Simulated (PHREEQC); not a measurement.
Consider water at 4.5 °C with 30 mmol/kgw SrCl2, 49 mmol/kgw Na2SO4 and 0.072 mmol/kgw MgSO4. Closed to the air; pH follows from the charge balance.

Equilibrium calculation in PHREEQC: ion-association model, phreeqc.dat.

```json
[
 {"quantity": "ionic strength (mol/kgw)", "before": "0.187", "after": "0.0412"},
 {"quantity": "SO4-2 (mol/kgw)", "before": "0.0344", "after": "0.00807"},
 {"quantity": "Sr+2 (mol/kgw)", "before": "0.0197", "after": "0.00460"},
 {"quantity": "SrSO4 (mol/kgw)", "before": "0.0103", "after": "0.00140"},
 {"quantity": "NaSO4- (mol/kgw)", "before": "0.00436", "after": "0.000336"},
 {"quantity": "SI of Celestite (SrSO4)", "before": "+2.41", "after": "+1.53"},
 {"quantity": "SI of Halite (NaCl)", "before": "-4.06", "after": "-5.34"}
]
```

Task: What was changed between the two runs?
A. diluted 2-fold with water
B. diluted 5-fold with water
C. diluted 100-fold with water
D. MgSO4 from 7.2e-05 to 0.00036 mol/kgw
E. SrCl2 from 0.03 to 0.003 mol/kgw

Result: B, diluted 5-fold with water

No solid was allowed to form. Some of these states are supersaturated (in Celestite, for instance). Away from 25 °C the constants follow the database's enthalpies or fits; those with neither stay at their 25 °C values.
